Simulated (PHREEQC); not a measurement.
PHREEQC input (ion-association model, wateq4f.dat):

```
SOLUTION_SPECIES
  PO4-3 + 3H+ = H3PO4  # constants of phreeqc.dat
    -log_k 21.721
    -delta_h -10.1 kJ
SOLUTION 1
  temp 80
  units mol/kgw
  pH 7 charge
  P 0.0011
  F 0.033
  Na 0.033
  Cl 0.27
  K 0.27
END
```

Output:

```
Initial solution 1.

-----------------------------Solution composition------------------------------

	Elements           Molality       Moles

	Cl                2.700e-01   2.700e-01
	F                 3.300e-02   3.300e-02
	K                 2.700e-01   2.700e-01
	Na                3.300e-02   3.300e-02
	P                 1.100e-03   1.100e-03

----------------------------Description of solution----------------------------

                                       pH  =   4.939      Charge balance
                                       pe  =   4.000
                        Activity of water  =   0.990
                 Ionic strength (mol/kgw)  =   3.028e-01
                       Mass of water (kg)  =   1.000e+00
                 Total alkalinity (eq/kg)  =  -1.100e-03
                       Temperature (°C)  =  80.00
                  Electrical balance (eq)  =  -2.020e-17
 Percent error, 100*(Cat-|An|)/(Cat+|An|)  =  -0.00
                               Iterations  =   8
                                  Total H  = 1.110157e+02
                                  Total O  = 5.551062e+01

----------------------------Distribution of species----------------------------

                                               Log       Log       Log    mole V
   Species          Molality    Activity  Molality  Activity     Gamma  cm³/mol

   H+              1.508e-05   1.151e-05    -4.822    -4.939    -0.117      0.00
   OH-             3.257e-08   2.101e-08    -7.487    -7.678    -0.190     (0)
   H2O             5.551e+01   9.897e-01     1.744    -0.005     0.000     18.54
Cl            2.700e-01
   Cl-             2.700e-01   1.760e-01    -0.569    -0.754    -0.186     (0)
F             3.300e-02
   F-              3.150e-02   2.032e-02    -1.502    -1.692    -0.190     (0)
   HF              9.684e-04   1.038e-03    -3.014    -2.984     0.030     (0)
   NaF             2.486e-04   2.666e-04    -3.604    -3.574     0.030     (0)
   HF2-            1.402e-04   9.045e-05    -3.853    -4.044    -0.190     (0)
   H2F2            2.990e-07   3.206e-07    -6.524    -6.494     0.030     (0)
H(0)          1.101e-21
   H2              5.506e-22   5.903e-22   -21.259   -21.229     0.030     (0)
K             2.700e-01
   K+              2.700e-01   1.760e-01    -0.569    -0.754    -0.186     (0)
   KHPO4-          2.574e-06   1.794e-06    -5.589    -5.746    -0.157     (0)
Na            3.300e-02
   Na+             3.275e-02   2.279e-02    -1.485    -1.642    -0.157     (0)
   NaF             2.486e-04   2.666e-04    -3.604    -3.574     0.030     (0)
   NaHPO4-         3.333e-07   2.323e-07    -6.477    -6.634    -0.157     (0)
O(0)          2.114e-35
   O2              1.057e-35   1.133e-35   -34.976   -34.946     0.030     (0)
P             1.100e-03
   H2PO4-          1.072e-03   7.469e-04    -2.970    -3.127    -0.157     (0)
   HPO4-2          2.342e-05   5.228e-06    -4.630    -5.282    -0.651     (0)
   KHPO4-          2.574e-06   1.794e-06    -5.589    -5.746    -0.157     (0)
   H3PO4           2.053e-06   2.201e-06    -5.688    -5.657     0.030     (0)
   NaHPO4-         3.333e-07   2.323e-07    -6.477    -6.634    -0.157     (0)
   PO4-3           1.512e-11   5.181e-13   -10.820   -12.286    -1.465     (0)

------------------------------Saturation indices-------------------------------

  Phase               SI** log IAP   log K(353 K,   1 atm)

  H2(g)           -17.88    -21.23   -3.35  H2
  H2O(g)           -0.31     -0.00    0.31  H2O
  Halite           -4.08     -2.40    1.69  NaCl
  O2(g)           -31.84    -34.95   -3.11  O2

**For a gas, SI = log10(fugacity). Fugacity = pressure * phi / 1 atm.
  For ideal gases, phi = 1.
```

No solid was allowed to form. Complexes and solids missing from the database can't appear. H3PO4, which wateq4f.dat lacks, is added to it with the constant of phreeqc.dat. Constants without temperature data keep their 25 °C values here. Rows of some solids may be left out of the saturation table. The pe isn't typed and stays at its default of 4, so the indices of metals, sulfur and redox gases mean little. Solids whose constants lack an enthalpy keep their 25 °C log K in the table.
